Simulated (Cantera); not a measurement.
Predominance diagram of Ba at 1175 K against the partial pressures of O₂ and F₂ (log10, bar). Source: NASA polynomial tables (part measured, part estimated), evaluated in Cantera. Candidates: Ba(l), BaF₂(s), BaO(s). Only these pure phases compete in this equilibrium. Not in the tables: the peroxide, oxide halides.

```
log p(F₂) \ log p(O₂)
        columns: -37, -34.7, -32.4, -30.1, -27.8, -25.4, -23.1, -20.8, -18.5, -16.2, -13.9, -11.6, -9.2, -6.9, -4.6, -2.3, 0
      0  A A A A A A A A A A A A A A A A A
   -2.4  A A A A A A A A A A A A A A A A A
   -4.8  A A A A A A A A A A A A A A A A A
   -7.2  A A A A A A A A A A A A A A A A A
   -9.7  A A A A A A A A A A A A A A A A A
  -12.1  A A A A A A A A A A A A A A A A A
  -14.5  A A A A A A A A A A A A A A A A A
  -16.9  A A A A A A A A A A A A A A A A A
  -19.3  A A A A A A A A A A A A A A A A A
  -21.8  A A A A A A A A A A A A A A A A A
  -24.2  A A A A A A A A A A A A A A A A A
  -26.6  A A A A A A A A A A A A A A A A B
    -29  A A A A A A A A A A A A A A B B B
```

A: BaF₂(s); B: BaO(s).
